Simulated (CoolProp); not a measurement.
A single-stage vapour-compression cycle with R1234ze(E): evaporating at 261.15 K (dew point), condensing at 319.15 K (bubble point), superheat 0 K, subcooling 5 K, compressor efficiency 0.9, no pressure losses. Each further row changes one setting.

Model: reference Helmholtz-energy equation of state, Thol 2016, in CoolProp.

```json
[
 {"case": "as stated", "cooling COP": "?", "pressure ratio": "6.62", "discharge temperature (K)": "320.8", "refrigerating effect (kJ/kg)": "119", "volumetric capacity (kJ/m³)": "899"},
 {"case": "evaporating temperature 266.15 K", "cooling COP": "?", "pressure ratio": "5.42", "discharge temperature (K)": "?", "refrigerating effect (kJ/kg)": "123", "volumetric capacity (kJ/m³)": "1120"},
 {"case": "condensing temperature 314.15 K", "cooling COP": "?", "pressure ratio": "?", "discharge temperature (K)": "?", "refrigerating effect (kJ/kg)": "127", "volumetric capacity (kJ/m³)": "953"},
 {"case": "subcooling 10 K", "cooling COP": "3.24", "pressure ratio": "6.62", "discharge temperature (K)": "320.8", "refrigerating effect (kJ/kg)": "127", "volumetric capacity (kJ/m³)": "953"},
 {"case": "superheat 10 K", "cooling COP": "?", "pressure ratio": "6.62", "discharge temperature (K)": "330.6", "refrigerating effect (kJ/kg)": "128", "volumetric capacity (kJ/m³)": "921"},
 {"case": "compressor efficiency 0.8", "cooling COP": "?", "pressure ratio": "6.62", "discharge temperature (K)": "325.3", "refrigerating effect (kJ/kg)": "119", "volumetric capacity (kJ/m³)": "899"}
]
```

Q: Complete the blanks.

A: 
- as stated, cooling COP: 3.05
- evaporating temperature 266.15 K, cooling COP: 3.51
- evaporating temperature 266.15 K, discharge temperature (K): 320.3
- condensing temperature 314.15 K, cooling COP: 3.48
- condensing temperature 314.15 K, pressure ratio: 5.79
- condensing temperature 314.15 K, discharge temperature (K): 315.9
- superheat 10 K, cooling COP: 3.11
- compressor efficiency 0.8, cooling COP: 2.71
